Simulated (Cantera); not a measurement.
What does this Cantera script print?

```python
import numpy as np
import cantera as ct

gas_names = """
    C CF CF2 CF3 CF4 C2 C2F2 C2F4 C3 C4 C5 F F2
""".split()
cond_names = """
    C(gr)
""".split()


# ... load() reads the species with a 1 bar reference pressure and builds the phases ...
atoms = {
    'C2F6': {'C': 2, 'F': 6},
    'F2': {'F': 2},
}
top_T = {'C(gr)': 4500}  # K; cautious upper limits of use, not melting points


# ... equilibrate(T, P, feed) seeds the gas with the atoms and calls Mixture.equilibrate('TP', solver="vcs", rtol=1e-11, max_steps=5000) ...
results = []
feed = {'C2F6': 1, 'F2': 0.096}  # mol
P = 1333.22  # Pa
for T in [1773, 1823, 1873, 1923, 1973, 2023, 2073, 2123, 2173, 2223, 2273, 2323, 2373, 2423]:
    mix = equilibrate(T, P, feed)
    results.append((T, P, feed, dict(zip(mix.species_names, mix.species_moles))))
    x = sorted(zip(gas.X, gas.species_names), reverse=True)
    print(f"T = {T:g} K  P = {P:g} Pa  gas = {mix.phase_moles(0):.4g} mol")
    print("   x: " + "  ".join(f"{s} {v:.3e}" for v, s in x if v > 1e-06))
    print("   condensed (mol): " + ("  ".join(f"{mix.phase(i).name} {mix.phase_moles(i):.4g}"
          for i in range(1, mix.n_phases) if mix.phase_moles(i) > 1e-12) or "none"))
```

Result:

```
T = 1773 K  P = 1333.22 Pa  gas = 1.56 mol
   x: CF4 9.846e-01  CF2 1.141e-02  F 2.499e-03  CF3 1.491e-03  CF 3.250e-06
   condensed (mol): C(gr) 0.4435
T = 1823 K  P = 1333.22 Pa  gas = 1.569 mol
   x: CF4 9.742e-01  CF2 1.901e-02  F 4.495e-03  CF3 2.250e-03  CF 7.960e-06  C2F4 1.157e-06
   condensed (mol): C(gr) 0.438
T = 1873 K  P = 1333.22 Pa  gas = 1.583 mol
   x: CF4 9.582e-01  CF2 3.068e-02  F 7.822e-03  CF3 3.305e-03  CF 1.854e-05  C2F4 1.853e-06
   condensed (mol): C(gr) 0.4295
T = 1923 K  P = 1333.22 Pa  gas = 1.604 mol
   x: CF4 9.340e-01  CF2 4.804e-02  F 1.319e-02  CF3 4.723e-03  CF 4.120e-05  C2F4 2.867e-06
   condensed (mol): C(gr) 0.4168
T = 1973 K  P = 1333.22 Pa  gas = 1.637 mol
   x: CF4 8.988e-01  CF2 7.297e-02  F 2.160e-02  CF3 6.555e-03  CF 8.755e-05  C2F4 4.277e-06
   condensed (mol): C(gr) 0.3983
T = 2023 K  P = 1333.22 Pa  gas = 1.686 mol
   x: CF4 8.493e-01  CF2 1.074e-01  F 3.433e-02  CF3 8.814e-03  CF 1.782e-04  C2F4 6.131e-06  C2F2 1.004e-06
   condensed (mol): C(gr) 0.372
T = 2073 K  P = 1333.22 Pa  gas = 1.758 mol
   x: CF4 7.823e-01  CF2 1.529e-01  F 5.299e-02  CF3 1.144e-02  CF 3.480e-04  C2F4 8.397e-06  C2F2 1.933e-06
   condensed (mol): C(gr) 0.3354
T = 2123 K  P = 1333.22 Pa  gas = 1.862 mol
   x: CF4 6.959e-01  CF2 2.099e-01  F 7.938e-02  CF3 1.423e-02  CF 6.516e-04  C2F4 1.090e-05  C2F2 3.538e-06
   condensed (mol): C(gr) 0.286
T = 2173 K  P = 1333.22 Pa  gas = 2.01 mol
   x: CF4 5.904e-01  CF2 2.764e-01  F 1.152e-01  CF3 1.685e-02  CF 1.169e-03  C2F4 1.326e-05  C2F2 6.132e-06
   condensed (mol): C(gr) 0.2219
T = 2223 K  P = 1333.22 Pa  gas = 2.214 mol
   x: CF4 4.707e-01  CF2 3.469e-01  F 1.615e-01  CF3 1.879e-02  CF 2.008e-03  C2F4 1.491e-05  C2F2 1.001e-05
   condensed (mol): C(gr) 0.1435
T = 2273 K  P = 1333.22 Pa  gas = 2.485 mol
   x: CF2 4.122e-01  CF4 3.467e-01  F 2.183e-01  CF3 1.950e-02  CF 3.290e-03  C2F2 1.529e-05  C2F4 1.526e-05
   condensed (mol): C(gr) 0.05704
T = 2323 K  P = 1333.22 Pa  gas = 2.817 mol
   x: CF2 4.492e-01  F 2.900e-01  CF4 2.373e-01  CF3 1.859e-02  CF 4.898e-03  C2F2 1.975e-05  C2F4 1.333e-05  C3 1.547e-06  F2 1.270e-06
   condensed (mol): none
T = 2373 K  P = 1333.22 Pa  gas = 3.205 mol
   x: CF2 4.518e-01  F 3.761e-01  CF4 1.492e-01  CF3 1.626e-02  CF 6.723e-03  C2F2 2.221e-05  C2F4 1.005e-05  C3 2.625e-06  F2 1.775e-06  C 1.640e-06
   condensed (mol): none
T = 2423 K  P = 1333.22 Pa  gas = 3.599 mol
   x: CF2 4.519e-01  F 4.444e-01  CF4 8.072e-02  CF3 1.310e-02  CF 9.838e-03  C2F2 2.901e-05  C2F4 7.601e-06  C3 7.028e-06  C 3.626e-06  F2 2.075e-06
   condensed (mol): none
```

Cantera equilibrium calculation (NASA polynomials, part measured and part estimated; ideal gas, pure solids and liquids). The feed counts by its element totals alone. The tables' values for C2F4 are old estimates; treat these amounts as uncertain. Gases not in the tables: C2F6 and larger saturated fluorocarbons.
